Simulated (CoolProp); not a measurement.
Vapour-liquid equilibrium of R134a (1) + CF3OCH3 (HFE-143m) (2) at 253.3 K; x and y are mole fractions of (1).

Computed with CoolProp (multi-fluid Helmholtz-energy mixture model, Tillner-Roth 1994 and Akasaka 2012; pair parameters Bell 2016).

```csv
x,"bubble pressure, mixture model (bar)","bubble pressure, Raoult's law (bar)","y, mixture model","y, Raoult's law"
0.05,1.202,1.197,0.059,0.056
0.125,1.220,1.208,0.144,0.138
0.2,1.236,1.219,0.226,0.219
0.275,1.251,1.230,0.304,0.299
0.35,1.264,1.241,0.380,0.377
0.425,1.276,1.252,0.454,0.454
0.5,1.287,1.263,0.526,0.529
0.575,1.297,1.274,0.598,0.603
0.65,1.306,1.285,0.669,0.676
0.725,1.314,1.296,0.740,0.748
0.8,1.321,1.307,0.810,0.818
0.875,1.327,1.318,0.881,0.887
0.95,1.333,1.329,0.952,0.955
```

The largest gap from Raoult's law is +1.9 % in bubble pressure, at x = 0.425. No azeotrope shows between x = 0.05 and 0.95.

Pair parameters are fitted to limited data, so mixtures are less certain than the pure fluids.
